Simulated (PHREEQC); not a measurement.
PHREEQC input (ion-association model, wateq4f.dat):

```
SOLUTION_MASTER_SPECIES
  Tma  Tma+  0  Tma  74.145  # tetramethylammonium, taken as a free cation
SOLUTION_SPECIES
  Tma+ = Tma+
    -log_k 0
    -gamma 4.0 0
SOLUTION 1
  temp 20
  units mmol/kgw
  pH 7 charge
  F 8.8
  Tma 2
END
```

Output (species under 1e-08 mol/kgw left out):

```
Initial solution 1.

-----------------------------Solution composition------------------------------

	Elements           Molality       Moles

	F                 8.800e-03   8.800e-03
	Tma               2.000e-03   2.000e-03

----------------------------Description of solution----------------------------

                                       pH  =   2.903      Charge balance
                                       pe  =   4.000
                        Activity of water  =   1.000
                 Ionic strength (mol/kgw)  =   3.323e-03
                       Mass of water (kg)  =   1.000e+00
                 Total alkalinity (eq/kg)  =  -6.800e-03
                       Temperature (°C)  =  20.00
                  Electrical balance (eq)  =   4.850e-15
 Percent error, 100*(Cat-|An|)/(Cat+|An|)  =   0.00
                               Iterations  =   7
                                  Total H  = 1.110192e+02
                                  Total O  = 5.550622e+01

----------------------------Distribution of species----------------------------

                                               Log       Log       Log    mole V
   Species          Molality    Activity  Molality  Activity     Gamma  cm³/mol

   H+              1.323e-03   1.249e-03    -2.878    -2.903    -0.025      0.00
   H2O             5.551e+01   9.998e-01     1.744    -0.000     0.000     18.05
F             8.800e-03
   HF              5.243e-03   5.247e-03    -2.280    -2.280     0.000     (0)
   F-              3.260e-03   3.061e-03    -2.487    -2.514    -0.027     (0)
   H2F2            8.566e-05   8.573e-05    -4.067    -4.067     0.000     (0)
   HF2-            6.294e-05   5.910e-05    -4.201    -4.228    -0.027     (0)
Tma           2.000e-03
   Tma+            2.000e-03   1.879e-03    -2.699    -2.726    -0.027     (0)

------------------------------Saturation indices-------------------------------

  Phase               SI** log IAP   log K(293 K,   1 atm)

  H2(g)           -13.81    -16.93   -3.13  H2
  H2O(g)           -1.64     -0.00    1.64  H2O
  O2(g)           -57.30    -60.15   -2.85  O2

**For a gas, SI = log10(fugacity). Fugacity = pressure * phi / 1 atm.
  For ideal gases, phi = 1.
```

Precipitation was switched off in this run. (CH3)4N+ isn't in the database: it is added as a free cation with an ion size of 4 Å. Rows of some solids may be left out of the saturation table. The pe isn't typed and stays at its default of 4, so the indices of metals, sulfur and redox gases mean little.
